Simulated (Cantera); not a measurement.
Cantera with NASA thermochemical tables; ideal gases at 1 bar, condensed phases pure. Values are per mole of reaction as written; species without (g) are pure solids or liquids, kept so even where they would boil at 1 bar.

Ca(g) + Cl2(g) → CaCl2, with ΔH° = -973.6 kJ and ΔS° = -273.2 J/K at 300 K.

### Question
How far is the shortcut ΔG° ≈ ΔH°(300 K) − T·ΔS°(300 K) from the full temperature-dependent value at 1223, 1298, 1373, 1448, 1523, 1598, 1673, 1748, 1823, 1898 K?

### Answer
```json
[
 {"T (K)": "1223", "shortcut (kJ)": "-639.4", "full (kJ)": "-661.0", "difference (kJ)": "21.6", "difference in log10 K": "-0.92", "condensed phases": "CaCl2(l)"},
 {"T (K)": "1298", "shortcut (kJ)": "-618.9", "full (kJ)": "-645.2", "difference (kJ)": "26.2", "difference in log10 K": "-1.06", "condensed phases": "CaCl2(l)"},
 {"T (K)": "1373", "shortcut (kJ)": "-598.4", "full (kJ)": "-629.5", "difference (kJ)": "31.1", "difference in log10 K": "-1.18", "condensed phases": "CaCl2(l)"},
 {"T (K)": "1448", "shortcut (kJ)": "-577.9", "full (kJ)": "-614.1", "difference (kJ)": "36.1", "difference in log10 K": "-1.30", "condensed phases": "CaCl2(l)"},
 {"T (K)": "1523", "shortcut (kJ)": "-557.5", "full (kJ)": "-598.8", "difference (kJ)": "41.4", "difference in log10 K": "-1.42", "condensed phases": "CaCl2(l)"},
 {"T (K)": "1598", "shortcut (kJ)": "-537.0", "full (kJ)": "-583.7", "difference (kJ)": "46.7", "difference in log10 K": "-1.53", "condensed phases": "CaCl2(l)"},
 {"T (K)": "1673", "shortcut (kJ)": "-516.5", "full (kJ)": "-568.8", "difference (kJ)": "52.3", "difference in log10 K": "-1.63", "condensed phases": "CaCl2(l)"},
 {"T (K)": "1748", "shortcut (kJ)": "-496.0", "full (kJ)": "-553.9", "difference (kJ)": "58.0", "difference in log10 K": "-1.73", "condensed phases": "CaCl2(l)"},
 {"T (K)": "1823", "shortcut (kJ)": "-475.5", "full (kJ)": "-539.3", "difference (kJ)": "63.8", "difference in log10 K": "-1.83", "condensed phases": "CaCl2(l)"},
 {"T (K)": "1898", "shortcut (kJ)": "-455.0", "full (kJ)": "-524.7", "difference (kJ)": "69.7", "difference in log10 K": "-1.92", "condensed phases": "CaCl2(l)"}
]
```
The shortcut ignores heat capacities and the phase changes listed.
